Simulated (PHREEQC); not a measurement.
Consider water at 20 °C with 2.3 mmol/kgw SrCl2, 0.3 mmol/kgw CO2, 1.5 mmol/kgw MgSO4 and 0.036 mmol/kgw KOH. Closed to the air; pH follows from the charge balance.

Model: ion-association model, wateq4f.dat, run in PHREEQC.

```yaml
pH: 5.51
ionic_strength: 0.0116 mol/kgw
total_alkalinity: 0.0360 meq/kg
```

```
species  molality  activity   log γ
-------  --------  --------  ------
Cl-       0.00460   0.00412  -0.048
Sr+2      0.00211   0.00138  -0.182
Mg+2      0.00136  0.000898  -0.180
SO4-2     0.00117  0.000761  -0.186
CO2      0.000260  0.000261   0.001
SrSO4    0.000193  0.000193   0.001
MgSO4    0.000140  0.000140   0.001
HCO3-     3.86e-5   3.47e-5  -0.046
K+        3.58e-5   3.20e-5  -0.048
```

No solid was allowed to form. Saturation is exceeded, for instance for Celestite; the values hold only as long as no solid forms.
